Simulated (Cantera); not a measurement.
# Stirred combustor or abatement burner

A perfectly stirred reactor is fed with C2H6 : O2 : N2 = 1 : 7.29 : 27.4 (molar parts), equivalence ratio 0.48, at 101000 Pa; it is adiabatic with a 700 K inlet, and is followed from long to short residence time, starting on the burning branch (τ in s: 0.027, 0.015, 0.0081, 0.0044, 0.0024, 0.0013, 0.0007, 0.00038, 0.0002, 0.00011, 6e-05).

Computed with Cantera and GRI-Mech 3.0 (53 species, 325 reactions).

| τ (s) | T (K) | x C2H6 | x O2 | x H2 | x H | x CO | x CH4 |
|---|---|---|---|---|---|---|---|
| 0.027 | 1776 | 2.61e-6 | 0.104 | 0.000174 | 5.84e-5 | 0.000774 | 1.75e-7 |
| 0.015 | 1770 | 3.85e-6 | 0.104 | 0.000246 | 9.84e-5 | 0.00112 | 2.33e-7 |
| 0.0081 | 1761 | 5.81e-6 | 0.105 | 0.000350 | 0.000167 | 0.00166 | 3.33e-7 |
| 0.0044 | 1749 | 8.79e-6 | 0.105 | 0.000489 | 0.000274 | 0.00242 | 5.04e-7 |
| 0.0024 | 1733 | 1.34e-5 | 0.105 | 0.000669 | 0.000434 | 0.00352 | 8.16e-7 |
| 0.0013 | 1712 | 2.12e-5 | 0.106 | 0.000900 | 0.000665 | 0.00515 | 1.44e-6 |
| 0.00070 | 1683 | 3.51e-5 | 0.107 | 0.00119 | 0.000966 | 0.00760 | 2.85e-6 |
| 0.00038 | 1643 | 6.27e-5 | 0.109 | 0.00155 | 0.00128 | 0.0113 | 6.46e-6 |
| 0.00020 | 1583 | 0.000142 | 0.113 | 0.00210 | 0.00141 | 0.0179 | 2.08e-5 |
| 0.00011 | 700 | 0.0280 | 0.204 | <1e-12 | <1e-12 | <1e-12 | <1e-12 |
| 6.0e-5 | 700 | 0.0280 | 0.204 | <1e-12 | <1e-12 | <1e-12 | <1e-12 |
x: mole fraction; the columns are a selection and need not sum to one.
